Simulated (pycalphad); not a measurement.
An equivalent pycalphad script:

```python
from pycalphad import Database, equilibrium, calculate, variables as v
import numpy as np
db = Database('COST507.tdb')
comps = ['HF', 'B', 'VA']
phases = ['B2M', 'BCC_A2', 'BETA_RHOMBO_B', 'BM', 'HCP_A3', 'LIQUID']
eq = equilibrium(db, comps, phases, {v.X('B'): 0.1228, v.T: np.arange(3400, 499, -75), v.P: 101325, v.N: 1}, output=['HM', 'SM'])
```

CALPHAD calculation (pycalphad, COST 507 light-alloy database (1999)), 1 atm. These are 1990s assessments: newer ones move some temperatures and phases. Amounts are mole fractions of atoms. Diffusion is slow at the low end, where real alloys seldom reach equilibrium.

Results at three of the temperatures:

```
T = 2125.00 K, P = 101325 Pa, N = 1 mol of atoms
G = -166479 J/mol, H = 43275 J/mol, S = 98.71 J/(mol K)  (SER reference)
chemical potentials (J/mol): Hf -160544, B -208876
phase             fraction      x(Hf)       x(B)
BCC_A2              0.7679     0.9912     0.0088
BM                  0.2321     0.5000     0.5000
```

```
T = 1600.00 K, P = 101325 Pa, N = 1 mol of atoms
G = -118276 J/mol, H = 19379 J/mol, S = 86.03 J/(mol K)  (SER reference)
chemical potentials (J/mol): Hf -108537, B -187846
phase             fraction      x(Hf)       x(B)
HCP_A3              0.7614     0.9954     0.0046
BM                  0.2386     0.5000     0.5000
```

```
T = 1375.00 K, P = 101325 Pa, N = 1 mol of atoms
G = -99502 J/mol, H = 11549 J/mol, S = 80.76 J/(mol K)  (SER reference)
chemical potentials (J/mol): Hf -88216, B -180128
phase             fraction      x(Hf)       x(B)
HCP_A3              0.7573     0.9981     0.0019
BM                  0.2427     0.5000     0.5000
```

Changes of the phase set, refined by bisection:

| T (K) | phases above | phases below |
|---|---|---|
| 2241.4 | liquid | bcc + liquid |
| 2153.6 | bcc + liquid | bcc + BM |
| 2063.8 | bcc + BM | BM + hcp |

Database names, with the compositions (at.%) that they take in these runs: BM: Hf 50 B 50. BCC_A2 is bcc; HCP_A3 is hcp.
